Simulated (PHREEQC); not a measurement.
0.92 mol of Quartz (SiO2) reacts with 1 kg of water at 25 °C by the database's rate law, with 40 m² per mol, salt factor 1. O2 is buffered at 0.21 atm. CO2 is held at log p = -2.5 (atm). Precipitation was switched off in this run.

Base run: PHREEQC, ion-association model, phreeqc.dat. Each further column changes one thing. The table gives dissolved Si (mol/kgw).

```
time (s)     base  surface area ten times larger  temperature from 25 to 40 °C
--------  -------  -----------------------------  ----------------------------
100000    7.47e-8                        7.45e-7                       4.25e-7
158000    1.18e-7                     (withheld)                       6.71e-7
398000    2.97e-7                        2.93e-6                       1.68e-6
631000    4.70e-7                        4.61e-6                    (withheld)
1000000   7.45e-7                        7.21e-6                    (withheld)
2510000   1.86e-6                        1.72e-5                       1.03e-5
3980000   2.93e-6                     (withheld)                    (withheld)
1.00e7    7.21e-6                        5.34e-5                       3.76e-5
1.58e7    1.12e-5                        7.08e-5                       5.55e-5
2.51e7    1.72e-5                     (withheld)                    (withheld)
6.31e7    3.80e-5                       0.000103                      0.000135
1.00e8    5.34e-5                       0.000105                      0.000156
```

### Question
Complete the blanks.

### Answer

- 158000, surface area ten times larger: 1.17e-6
- 631000, temperature from 25 to 40 °C: 2.66e-6
- 1000000, temperature from 25 to 40 °C: 4.20e-6
- 3980000, surface area ten times larger: 2.59e-5
- 3980000, temperature from 25 to 40 °C: 1.61e-5
- 2.51e7, surface area ten times larger: 8.72e-5
- 2.51e7, temperature from 25 to 40 °C: 7.93e-5

 Constants without temperature data keep their 25 °C values here.
